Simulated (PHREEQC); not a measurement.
Part of a PHREEQC output (ion-association model, phreeqc.dat) (species under 1e-09 mol/kgw left out):

```
Initial solution 1.

-----------------------------Solution composition------------------------------

	Elements           Molality       Moles

	B                 1.400e-02   1.400e-02
	C(4)              1.400e-01   1.400e-01
	K                 2.802e-01   2.802e-01
	S(6)              7.500e-05   7.500e-05

----------------------------Description of solution----------------------------

                                       pH  =  10.522      Charge balance
                                       pe  =   4.000
    Specific Conductance (µS/cm,  55°C)  = 44240
                        Density (g/cm³)  =   1.00277
                               Volume (L)  =   1.01748
                        Activity of water  =   0.993
                 Ionic strength (mol/kgw)  =   4.027e-01
                       Mass of water (kg)  =   1.000e+00
                 Total alkalinity (eq/kg)  =   2.800e-01
                       Total CO2 (mol/kg)  =   1.400e-01
                       Temperature (°C)  =  55.00
                  Electrical balance (eq)  =   4.624e-14
 Percent error, 100*(Cat-|An|)/(Cat+|An|)  =   0.00
                               Iterations  =   9
                                  Total H  = 1.110620e+02
                                  Total O  = 5.597232e+01

----------------------------Distribution of species----------------------------

                                               Log       Log       Log    mole V
   Species          Molality    Activity  Molality  Activity     Gamma  cm³/mol

   OH-             3.803e-03   2.417e-03    -2.420    -2.617    -0.197     -2.66
   H2O             5.551e+01   9.926e-01     1.744    -0.003     0.000     18.28
B             1.400e-02
   H2BO3-          1.372e-02   9.835e-03    -1.863    -2.007    -0.144     (0)
   H3BO3           2.848e-04   3.124e-04    -3.545    -3.505     0.040     40.88
C(4)          1.400e-01
   CO3-2           1.225e-01   2.808e-02    -0.912    -1.552    -0.640     -3.06
   HCO3-           1.752e-02   1.212e-02    -1.757    -1.916    -0.160     27.23
   CO2             6.468e-07   7.096e-07    -6.189    -6.149     0.040     35.92
K             2.802e-01
   K+              2.801e-01   1.805e-01    -0.553    -0.744    -0.191     10.19
   KSO4-           2.851e-05   1.972e-05    -4.545    -4.705    -0.160     35.06
S(6)          7.500e-05
   SO4-2           4.649e-05   9.665e-06    -4.333    -5.015    -0.682     19.09
   KSO4-           2.851e-05   1.972e-05    -4.545    -4.705    -0.160     35.06

------------------------------Saturation indices-------------------------------

  Phase               SI** log IAP   log K(328 K,   1 atm)

  CO2(g)           -4.40     -6.15   -1.75  CO2
  H2(g)           -29.17    -32.31   -3.14  H2
  H2O(g)           -0.81     -0.00    0.81  H2O
  O2(g)           -15.92    -18.97   -3.05  O2

**For a gas, SI = log10(fugacity). Fugacity = pressure * phi / 1 atm.
  For ideal gases, phi = 1.
```

**Question.** What share of the B does its main species hold, and what mean charge does dissolved B carry?

**Answer.** H2BO3- holds 98 % of the B; over all its species the charge per B is -0.98.

This is a speciation only: nothing precipitates in the calculation. Species that the database lacks are ignored. Away from 25 °C the constants follow the database's enthalpies or fits; those with neither stay at their 25 °C values. Rows of some solids may be left out of the saturation table. The pe isn't typed and stays at its default of 4, so the indices of metals, sulfur and redox gases mean little. The printed conductance leaves out ions that have no diffusion coefficient in the database. Solids whose constants lack an enthalpy keep their 25 °C log K in the table.
